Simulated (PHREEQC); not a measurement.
**Geothermal or formation water: an equilibrium model**

Model water analysis in mg/kgw, 60 °C, pH 6.23, pe 10.5:

```json
[
 {"constituent": "Na", "mg/kgw": "8240"},
 {"constituent": "K", "mg/kgw": "618"},
 {"constituent": "Ca", "mg/kgw": "312"},
 {"constituent": "Mg", "mg/kgw": "517"},
 {"constituent": "Cl", "mg/kgw": "12200"},
 {"constituent": "S(6) as SO4", "mg/kgw": "3600"},
 {"constituent": "Alkalinity as HCO3", "mg/kgw": "0.0039"},
 {"constituent": "Sr", "mg/kgw": "930"}
]
```

Valence states are taken as typed.

Equilibrium calculation in PHREEQC: ion-association model, wateq4f.dat.

No solid was allowed to form.

**Question.** What ionic strength, activity of water, charge-balance error does the model give?

**Answer.** ionic strength 0.456 mol/kgw; activity of water 0.987; charge-balance error 4.2 %.

**Question.** In which forms is C present?

**Answer.** HCO3- 50 %, CO2 36 %, SrHCO3+ 5.3 %, NaHCO3 4.2 %, MgHCO3+ 3.2 %, CaHCO3+ 1.3 % of the C.

The solution is supersaturated, for example in Celestite, so a real one may precipitate; this is no full list. Species that the database lacks are ignored. Constants without temperature data keep their 25 °C values here.
